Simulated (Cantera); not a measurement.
A Cantera script and what it prints.

```python
import numpy as np
import cantera as ct

gas_names = """
    Electron C C+ C- CCL CCL2 CCL3 CCL4 CH CH+ CHCL CHCL3 CH2 CH2CL2 CH3 CH3CL CH4 C2 C2+ C2- C2CL2
    C2CL4 C2CL6 C2H C2HCL C2H2,acetylene C2H2,vinylidene C2H3,vinyl C2H4 C2H5 C2H6 C3 C3H3,propargyl
    C3H4,allene C3H4,propyne C3H4,cyclo- C3H5,allyl C3H6,propylene C3H6,cyclo- C3H7,n-propyl
    C3H7,i-propyl C3H8 C4 C4H2 C4H4,1,3-cyclo- C4H6,butadiene C4H6,2-butyne C4H6,cyclo- C4H8,1-butene
    C4H8,cis2-buten C4H8,tr2-butene C4H8,isobutene C4H8,cyclo- C4H9,n-butyl C4H9,i-butyl C4H9,s-butyl
    C4H9,t-butyl C4H10,isobutane C4H10,n-butane C5 C5H6,1,3cyclo- C5H8,cyclo- C5H10,1-pentene
    C5H10,cyclo- C5H11,pentyl C5H11,t-pentyl C5H12,n-pentane C5H12,i-pentane CH3C(CH3)2CH3 C6H2
    C6H5,phenyl C6H6 C6H10,cyclo- C6H12,1-hexene C6H12,cyclo- C6H13,n-hexyl C7H7,benzyl C7H8
    C7H14,1-heptene C7H15,n-heptyl C7H16,n-heptane C8H8,styrene C8H10,ethylbenz C8H16,1-octene
    C8H17,n-octyl C8H18,isooctane C8H18,n-octane C9H19,n-nonyl C10H8,naphthale C10H21,n-decyl
    C12H9,o-bipheny C12H10,bipheny CL CL+ CL- CL2 H H+ H- HCL H2 H2+ H2-
""".split()
cond_names = """
    C(gr) C6H6(L) C7H8(L) C8H18(L),n-octa
""".split()


def load(file, names, dense=False):
    # The tables refer to 1 bar. Condensed volumes are neglected.
    table = {s.name: s for s in ct.Species.list_from_file(file)}
    out = []
    for n in names:
        d = dict(table[n].input_data)
        d["thermo"] = dict(d["thermo"], **{"reference-pressure": 1e5})
        if dense:
            d["equation-of-state"] = {"model": "constant-volume", "density": "1e6 g/cm^3"}
        out.append(ct.Species.from_dict(d))
    return out


gas = ct.Solution(thermo="ideal-gas", species=load("nasa_gas.yaml", gas_names))
cond = {s.name: ct.Solution(thermo="fixed-stoichiometry", species=[s], name=s.name)
        for s in load("nasa_condensed.yaml", cond_names, dense=True)}
atoms = {
    'CCl4': {'C': 1, 'CL': 4},
    'HCl': {'H': 1, 'CL': 1},
}
top_T = {'C(gr)': 4500}  # K; cautious upper limits of use, not melting points


def equilibrate(T, P, feed):
    n = {}
    for name, mol in feed.items():
        for a, k in atoms[name].items():
            n[a] = n.get(a, 0.0) + k * mol
    gas.TPX = T, P, n
    mass = sum(n.values()) * gas.mean_molecular_weight
    gas.equilibrate("TP")
    valid = [c for c in cond.values() if c.min_temp <= T <= top_T.get(c.name, c.max_temp)]
    mix = ct.Mixture([(gas, mass / gas.mean_molecular_weight)] + [(c, 0.0) for c in valid])
    mix.T, mix.P = T, P
    mix.equilibrate("TP", solver="vcs", rtol=1e-11, max_steps=5000)
    return mix


results = []
feed = {'CCl4': 1, 'HCl': 0.029}  # mol
P = 10000  # Pa
for T in [2000, 2500, 3000, 3500, 4000, 4500, 5000]:
    mix = equilibrate(T, P, feed)
    results.append((T, P, feed, dict(zip(mix.species_names, mix.species_moles))))

top = {s: max(r[3][s] / sum(r[3][g] for g in gas_names) for r in results) for s in gas_names}
cols = sorted((s for s in top if top[s] > 0.0001), key=lambda s: -top[s])[:6]
seen = [c for c in cond_names if any(r[3].get(c, 0) > 1e-12 for r in results)]
print("log10 of partial pressures in bar; condensed amounts in mol")
print(f"{'T/K':>10s}" + "".join(f"{s[:9]:>10s}" for s in cols + seen))
for T, P, feed, n in results:
    ng = sum(n[g] for g in gas_names)
    print(f"{T:10.4g}" + "".join(f"{np.log10(max(n[s] / ng * P / 1e5, 1e-99)):10.3f}" for s in cols)
          + "".join(f"{n.get(c, 0):10.4g}" for c in seen))
```

It prints:

```
log10 of partial pressures in bar; condensed amounts in mol
       T/K        CL         C       CL2        C3        C2       HCL     C(gr)
      2000    -1.067   -10.517    -1.870   -10.557   -11.630    -3.088    0.9993
      2500    -1.007    -6.779    -3.082    -6.304    -7.339    -3.141    0.9993
      3000    -1.005    -4.295    -3.973    -3.506    -4.499    -3.215    0.9553
      3500    -1.044    -2.759    -4.689    -2.231    -2.949    -3.745         0
      4000    -1.068    -2.044    -5.215    -2.589    -2.662    -4.522         0
      4500    -1.093    -1.761    -5.636    -3.688    -2.985    -5.219         0
      5000    -1.098    -1.715    -5.942    -5.109    -3.605    -5.761         0
```

These are equilibrium values from Cantera (NASA tables, ideal gas, pure condensed phases), not measurements of a reactor. The tables' values for CCl are old estimates; treat these amounts as uncertain.
